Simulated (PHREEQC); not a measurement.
Part of a PHREEQC output (ion-association model, phreeqc.dat) (species under 1e-09 mol/kgw left out):

```
Initial solution 1.

-----------------------------Solution composition------------------------------

	Elements           Molality       Moles

	Cl                5.000e-04   5.000e-04
	Pb                2.500e-04   2.500e-04

----------------------------Description of solution----------------------------

                                       pH  =   5.686      Charge balance
                                       pe  =   4.000
    Specific Conductance (µS/cm,  71°C)  = 154
                        Density (g/cm³)  =   0.97725
                               Volume (L)  =   1.02335
                        Activity of water  =   1.000
                 Ionic strength (mol/kgw)  =   7.264e-04
                       Mass of water (kg)  =   1.000e+00
                 Total alkalinity (eq/kg)  =   6.570e-14
                       Temperature (°C)  =  71.00
                  Electrical balance (eq)  =   7.685e-13
 Percent error, 100*(Cat-|An|)/(Cat+|An|)  =   0.00
                               Iterations  =   6
                                  Total H  = 1.110124e+02
                                  Total O  = 5.550622e+01

----------------------------Distribution of species----------------------------

                                               Log       Log       Log    mole V
   Species          Molality    Activity  Molality  Activity     Gamma  cm³/mol

   H+              2.128e-06   2.061e-06    -5.672    -5.686    -0.014      0.00
   OH-             8.514e-08   8.232e-08    -7.070    -7.085    -0.015     -4.29
   H2O             5.551e+01   1.000e+00     1.744    -0.000     0.000     18.44
Cl            5.000e-04
   Cl-             4.891e-04   4.730e-04    -3.311    -3.325    -0.015     17.72
   PbCl+           1.084e-05   1.049e-05    -4.965    -4.979    -0.015      8.89
   PbCl2           3.734e-09   3.734e-09    -8.428    -8.428     0.000     37.24
Pb            2.500e-04
   Pb+2            2.371e-04   2.073e-04    -3.625    -3.683    -0.058    -16.55
   PbCl+           1.084e-05   1.049e-05    -4.965    -4.979    -0.015      8.89
   PbOH+           2.029e-06   1.962e-06    -5.693    -5.707    -0.015     (0)
   Pb2OH+3         1.231e-08   9.106e-09    -7.910    -8.041    -0.131     (0)
   PbCl2           3.734e-09   3.734e-09    -8.428    -8.428     0.000     37.24

------------------------------Saturation indices-------------------------------

  Phase               SI** log IAP   log K(344 K,   1 atm)

  H2(g)           -19.56    -22.69   -3.14  H2
  H2O(g)           -0.50     -0.00    0.50  H2O
  O2(g)           -31.04    -34.13   -3.09  O2
  Pb(OH)2           0.91      7.69    6.78  Pb(OH)2

**For a gas, SI = log10(fugacity). Fugacity = pressure * phi / 1 atm.
  For ideal gases, phi = 1.
```

Task: What share of the Pb does its main species hold, and what mean charge does dissolved Pb carry?

Result: Pb+2 holds 95 % of the Pb; over all its species the charge per Pb is 1.95.

This is a speciation only: nothing precipitates in the calculation. Saturation is exceeded, for instance for Pb(OH)2; the values hold only as long as no solid forms. At this temperature some constants are extrapolated from 25 °C, and those without enthalpy data are left unchanged. Rows of some solids may be left out of the saturation table. The pe isn't typed and stays at its default of 4, so the indices of metals, sulfur and redox gases mean little. Solids whose constants lack an enthalpy keep their 25 °C log K in the table.
